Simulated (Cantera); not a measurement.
Cantera with NASA thermochemical tables; ideal gases at 1 bar, condensed phases pure. Values are per mole of reaction as written; species without (g) are pure solids or liquids, kept so even where they would boil at 1 bar.

Q: Between 475 and 725 K, where is each reaction favourable under standard conditions?
- N(g) + 3 Li(g) + 4 HCl(g) = NH4Cl + 3 LiCl

A: 
- N(g) + 3 Li(g) + 4 HCl(g) = NH4Cl + 3 LiCl: ΔG° is -1627 kJ at 475 K and -1377 kJ at 725 K; it stays negative (K > 1). ΔH° is -2091 kJ and ΔS° -985 J/K at 725 K.
